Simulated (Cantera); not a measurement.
Input (Python, Cantera):

```python
import numpy as np
import cantera as ct

gas = ct.Solution("gri30.yaml")
gas.TPX = 1150, 490000, {'C2H4': 1, 'O2': 1.25, 'N2': 4.7}
reactor = ct.IdealGasReactor(gas, energy="on", clone=False)
net = ct.ReactorNet([reactor])
net.rtol, net.atol = 1e-08, 1e-16
show = ['C2H4', 'O2', 'NO', 'HCN', 'H2']
times = np.geomspace(9e-06, 2, 10)

steps = ct.SolutionArray(gas, extra=["t"])
rows = []
print(f"{'t/s':>10s}{'T/K':>9s}{'P/Pa':>11s}" + "".join(f"{s:>11s}" for s in show))
for t in times:
    while net.time < t:
        t_next = net.step()
        steps.append(gas.state, t=t_next)
    rows.append([np.interp(t, steps.t, y) for y in (steps.T, steps.P, *steps(*show).X.T)])
    print(f"{t:10.3e}{rows[-1][0]:9.1f}{rows[-1][1]:11.4g}" + "".join(f"{x:11.3e}" for x in rows[-1][2:]))
rate = np.gradient(steps.T, steps.t)
print("integrator steps:", len(steps.t))
if steps.T.max() > steps.T[0] + 200:
    print(f"time of steepest temperature rise: {steps.t[rate.argmax()]:.4e} s")
gas.TPX = 1150, 490000, {'C2H4': 1, 'O2': 1.25, 'N2': 4.7}
gas.equilibrate("UV")
print(f"equilibrium (UV): T = {gas.T:.1f} K  " + "  ".join(f"{s} {gas[s].X[0]:.3e}" for s in show))
```

Result:

```
       t/s      T/K       P/Pa       C2H4         O2         NO        HCN         H2
 9.000e-06   1150.0    4.9e+05  1.439e-01  1.799e-01  1.923e-24  3.277e-25  5.223e-09
 3.535e-05   1150.0    4.9e+05  1.439e-01  1.799e-01  1.079e-23  1.755e-24  2.051e-08
 1.388e-04   1150.0    4.9e+05  1.439e-01  1.799e-01  7.698e-23  1.195e-23  8.058e-08
 5.451e-04   1150.0    4.9e+05  1.439e-01  1.799e-01  7.764e-22  1.256e-22  3.167e-07
 2.141e-03   1150.0    4.9e+05  1.439e-01  1.799e-01  8.068e-20  1.348e-20  1.279e-06
 8.408e-03   2750.2  1.473e+06  1.037e-13  1.615e-06  7.881e-05  7.642e-06  1.770e-01
 3.302e-02   2750.2  1.473e+06  1.037e-13  1.615e-06  7.881e-05  7.642e-06  1.770e-01
 1.297e-01   2750.2  1.473e+06  1.037e-13  1.615e-06  7.881e-05  7.642e-06  1.770e-01
 5.093e-01   2750.2  1.473e+06  1.037e-13  1.615e-06  7.881e-05  7.642e-06  1.770e-01
 2.000e+00   2750.2  1.473e+06  1.037e-13  1.615e-06  7.881e-05  7.642e-06  1.770e-01
integrator steps: 2023
time of steepest temperature rise: 3.2982e-03 s
equilibrium (UV): T = 2750.2 K  C2H4 1.140e-13  O2 1.615e-06  NO 7.881e-05  HCN 7.643e-06  H2 1.770e-01
```

Computed with Cantera and GRI-Mech 3.0 (53 species, 325 reactions). GRI-Mech 3.0 was tuned for natural gas; its chemistry of ethylene as a main component is partial and can be far from experiment.
